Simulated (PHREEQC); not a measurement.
Part of a PHREEQC output (ion-association model, wateq4f.dat) (species under 1e-09 mol/kgw left out):

```
Initial solution 1.

-----------------------------Solution composition------------------------------

	Elements           Molality       Moles

	Cl                3.400e-01   3.400e-01
	Mn(2)             2.400e-01   2.400e-01
	S(6)              2.400e-01   2.400e-01
	Zn                1.700e-01   1.700e-01

----------------------------Description of solution----------------------------

                                       pH  =   5.112      Charge balance
                                       pe  =   4.000
                        Activity of water  =   0.987
                 Ionic strength (mol/kgw)  =   7.122e-01
                       Mass of water (kg)  =   1.000e+00
                 Total alkalinity (eq/kg)  =  -1.780e-14
                       Temperature (°C)  =  70.00
                  Electrical balance (eq)  =   3.587e-13
 Percent error, 100*(Cat-|An|)/(Cat+|An|)  =   0.00
                               Iterations  =   9
                                  Total H  = 1.110125e+02
                                  Total O  = 5.646627e+01

----------------------------Distribution of species----------------------------

                                               Log       Log       Log    mole V
   Species          Molality    Activity  Molality  Activity     Gamma  cm³/mol

   H+              1.049e-05   7.730e-06    -4.979    -5.112    -0.133      0.00
   OH-             3.393e-08   1.969e-08    -7.469    -7.706    -0.236     (0)
   H2O             5.551e+01   9.874e-01     1.744    -0.005     0.000     18.43
Cl            3.400e-01
   Cl-             2.512e-01   1.494e-01    -0.600    -0.826    -0.226     (0)
   ZnCl+           4.691e-02   2.823e-02    -1.329    -1.549    -0.221     (0)
   MnCl+           2.318e-02   1.480e-02    -1.635    -1.830    -0.195     (0)
   ZnCl2           4.386e-03   5.168e-03    -2.358    -2.287     0.071     (0)
   ZnCl3-          1.820e-03   1.095e-03    -2.740    -2.960    -0.221     (0)
   MnCl2           8.193e-04   9.653e-04    -3.087    -3.015     0.071     (0)
   ZnCl4-2         6.719e-04   1.118e-04    -3.173    -3.952    -0.779     (0)
   MnCl3-          6.219e-05   3.972e-05    -4.206    -4.401    -0.195     (0)
   ZnOHCl          6.715e-06   7.911e-06    -5.173    -5.102     0.071     (0)
Mn(2)         2.400e-01
   Mn+2            1.211e-01   2.432e-02    -0.917    -1.614    -0.697     (0)
   MnSO4           9.488e-02   1.118e-01    -1.023    -0.952     0.071     (0)
   MnCl+           2.318e-02   1.480e-02    -1.635    -1.830    -0.195     (0)
   MnCl2           8.193e-04   9.653e-04    -3.087    -3.015     0.071     (0)
   MnCl3-          6.219e-05   3.972e-05    -4.206    -4.401    -0.195     (0)
   MnOH+           3.028e-06   1.934e-06    -5.519    -5.714    -0.195     (0)
S(6)          2.400e-01
   MnSO4           9.488e-02   1.118e-01    -1.023    -0.952     0.071     (0)
   SO4-2           7.866e-02   1.226e-02    -1.104    -1.911    -0.807     (0)
   ZnSO4           4.127e-02   4.862e-02    -1.384    -1.313     0.071     (0)
   Zn(SO4)2-2      1.257e-02   3.586e-03    -1.901    -2.445    -0.545     (0)
   HSO4-           4.587e-05   2.849e-05    -4.339    -4.545    -0.207     (0)
Zn            1.700e-01
   Zn+2            6.232e-02   1.252e-02    -1.205    -1.902    -0.697     (0)
   ZnCl+           4.691e-02   2.823e-02    -1.329    -1.549    -0.221     (0)
   ZnSO4           4.127e-02   4.862e-02    -1.384    -1.313     0.071     (0)
   Zn(SO4)2-2      1.257e-02   3.586e-03    -1.901    -2.445    -0.545     (0)
   ZnCl2           4.386e-03   5.168e-03    -2.358    -2.287     0.071     (0)
   ZnCl3-          1.820e-03   1.095e-03    -2.740    -2.960    -0.221     (0)
   ZnCl4-2         6.719e-04   1.118e-04    -3.173    -3.952    -0.779     (0)
   ZnOH+           4.657e-05   3.404e-05    -4.332    -4.468    -0.136     (0)
   ZnOHCl          6.715e-06   7.911e-06    -5.173    -5.102     0.071     (0)
   Zn(OH)2         2.183e-09   2.572e-09    -8.661    -8.590     0.071     (0)

------------------------------Saturation indices-------------------------------

  Phase               SI** log IAP   log K(343 K,   1 atm)

  Bianchite        -2.07     -3.85   -1.78  ZnSO4:6H2O
  Birnessite      -16.78     26.82   43.60  MnO2
  Goslarite        -2.21     -3.85   -1.64  ZnSO4:7H2O
  H2(g)           -18.22    -21.54   -3.32  H2
  H2O(g)           -0.50     -0.01    0.50  H2O
  Hausmannite      -7.33     44.03   51.36  Mn3O4
  Manganite        -7.63     17.71   25.34  MnOOH
  MnCl2:4H2O       -7.67     -3.29    4.38  MnCl2:4H2O
  MnSO4            -4.71     -3.53    1.18  MnSO4
  Nsutite         -15.74     26.82   42.56  MnO2
  O2(g)           -33.60    -36.69   -3.09  O2
  Pyrochroite      -6.60      8.60   15.20  Mn(OH)2
  Pyrolusite       -8.30     26.82   35.12  MnO2
  Zincite(c)       -0.72      8.32    9.04  ZnO
  Zincosite        -4.98     -3.81    1.16  ZnSO4
  Zn(OH)2-a        -4.14      8.31   12.45  Zn(OH)2
  Zn(OH)2-b        -3.44      8.31   11.75  Zn(OH)2
  Zn(OH)2-c        -3.89      8.31   12.20  Zn(OH)2
  Zn(OH)2-e        -3.19      8.31   11.50  Zn(OH)2
  Zn(OH)2-g        -3.40      8.31   11.71  Zn(OH)2
  Zn2(OH)2SO4      -3.00      4.50    7.50  Zn2(OH)2SO4
  Zn2(OH)3Cl       -4.51     10.69   15.20  Zn2(OH)3Cl
  Zn3O(SO4)2      -12.37      0.69   13.06  ZnO:2ZnSO4
  Zn4(OH)6SO4      -7.28     21.12   28.40  Zn4(OH)6SO4
  Zn5(OH)8Cl2      -8.81     29.69   38.50  Zn5(OH)8Cl2
  ZnCl2            -8.90     -3.55    5.35  ZnCl2
  ZnMetal         -32.12     -9.90   22.22  Zn
  ZnO(a)           -2.99      8.32   11.31  ZnO
  ZnSO4:H2O        -2.23     -3.82   -1.59  ZnSO4:H2O

**For a gas, SI = log10(fugacity). Fugacity = pressure * phi / 1 atm.
  For ideal gases, phi = 1.
```

Problem. What share of the Cl does its main species hold, and what mean charge does dissolved Cl carry?

Solution. Cl- holds 74 % of the Cl; over all its species the charge per Cl is -0.54.

No solid was allowed to form. Caution: at this ionic strength the ion-association model is outside its range; a Pitzer model would be the better tool where its parameters exist. At this temperature some constants are extrapolated from 25 °C, and those without enthalpy data are left unchanged. Rows of some solids may be left out of the saturation table. The pe isn't typed and stays at its default of 4, so the indices of metals, sulfur and redox gases mean little. Solids whose constants lack an enthalpy keep their 25 °C log K in the table.
